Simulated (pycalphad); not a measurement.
# Effect of Cu content in Al-Si-Cu

Source of the numbers: pycalphad with the COST 507 light-alloy database (1999); pressure 1 atm. These are 1990s assessments: newer ones move some temperatures and phases. The system is extrapolated from its subsystems; higher-order compounds may be missing. Phase fractions are per mole of atoms.

```csv
alloy,liquidus (°C),first solid,solidus (°C),phases at 377 °C
Al-5.45Si-0.44Cu (at.%),623,fcc,560,"fcc 0.95, diamond (Si) 0.05"
Al-5.45Si-0.89Cu (at.%),620,fcc,544,"fcc 0.93, diamond (Si) 0.05, ALCU_THETA 0.01"
Al-5.45Si-1.77Cu (at.%),614,fcc,519,"fcc 0.91, diamond (Si) 0.05, ALCU_THETA 0.04"
Al-5.45Si-2.66Cu (at.%),609,fcc,512,"fcc 0.88, ALCU_THETA 0.07, diamond (Si) 0.05"
Al-5.45Si-3.54Cu (at.%),604,fcc,512,"fcc 0.85, ALCU_THETA 0.09, diamond (Si) 0.05"
Al-5.45Si-7.08Cu (at.%),582,fcc,512,"fcc 0.74, ALCU_THETA 0.20, diamond (Si) 0.05"
```

Database names, with the compositions (at.%) that they take in these runs: ALCU_THETA: Al 67 Cu 32.
